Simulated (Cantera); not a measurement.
Cantera run, input and output.

```python
import numpy as np
import cantera as ct

gas = ct.Solution("gri30.yaml")
gas.TPX = 748, 850000, {'CH4': 1, 'O2': 4.55, 'N2': 17.1, 'CO2': 4.7, 'H2O': 1.4}
inlet = ct.Reservoir(gas, clone=True)
gas.equilibrate("HP")  # start burning
reactor = ct.IdealGasConstPressureReactor(gas, energy="on", clone=False)
exhaust = ct.Reservoir(gas, clone=True)
tau = [0.087, 0.037, 0.016, 0.0067, 0.0029, 0.0012, 0.00052, 0.00022, 9.5e-05, 4e-05, 1.7e-05, 7.3e-06, 3.1e-06][0]
for a, b in ((inlet, reactor), (reactor, exhaust)):
    ct.MassFlowController(a, b, mdot=lambda t: reactor.mass / tau)
net = ct.ReactorNet([reactor])
show = ['CH4', 'O2', 'CO2', 'CH3', 'H2O2', 'CH2O']

rows = []
print(f"{'tau/s':>10s}{'T/K':>9s}" + "".join(f"{s:>11s}" for s in show))
for tau in [0.087, 0.037, 0.016, 0.0067, 0.0029, 0.0012, 0.00052, 0.00022, 9.5e-05, 4e-05, 1.7e-05, 7.3e-06, 3.1e-06]:
    net.initial_time = 0.0
    net.advance(30 * tau)
    before = gas.X
    net.advance(40 * tau)
    drift = np.max(np.abs(gas.X - before) / (gas.X + 1e-9))
    rows.append([gas.T, *gas[show].X, drift])
    print(f"{tau:10.3e}{gas.T:9.1f}" + "".join(f"{x:11.3e}" for x in gas[show].X))
```

Output:

```
     tau/s      T/K        CH4         O2        CO2        CH3       H2O2       CH2O
 8.700e-02   1460.8  5.186e-05  8.901e-02  1.977e-01  3.519e-06  1.049e-07  4.549e-06
 3.700e-02   1455.5  1.134e-04  8.941e-02  1.970e-01  6.861e-06  2.166e-07  1.067e-05
 1.600e-02   1443.4  2.535e-04  9.031e-02  1.955e-01  1.232e-05  5.154e-07  2.593e-05
 6.700e-03   1408.6  7.176e-04  9.295e-02  1.913e-01  2.117e-05  1.795e-06  7.918e-05
 2.900e-03    748.0  3.478e-02  1.583e-01  1.635e-01  5.966e-12  4.209e-14  1.020e-12
 1.200e-03    748.0  3.478e-02  1.583e-01  1.635e-01  2.454e-12  7.225e-15  1.735e-13
 5.200e-04    748.0  3.478e-02  1.583e-01  1.635e-01  1.061e-12  1.359e-15  3.251e-14
 2.200e-04    748.0  3.478e-02  1.583e-01  1.635e-01  4.488e-13  2.442e-16  5.832e-15
 9.500e-05    748.0  3.478e-02  1.583e-01  1.635e-01  1.936e-13  4.537e-17  1.083e-15
 4.000e-05    748.0  3.478e-02  1.583e-01  1.635e-01  8.149e-14  8.047e-18  1.920e-16
 1.700e-05    748.0  3.478e-02  1.583e-01  1.635e-01  3.463e-14  1.454e-18  3.466e-17
 7.300e-06    748.0  3.478e-02  1.583e-01  1.635e-01  1.487e-14  2.680e-19  6.382e-18
 3.100e-06    748.0  3.478e-02  1.583e-01  1.635e-01  6.312e-15  4.823e-20  1.146e-18
```

Detailed kinetics in Cantera: GRI-Mech 3.0 (53 species, 325 reactions).
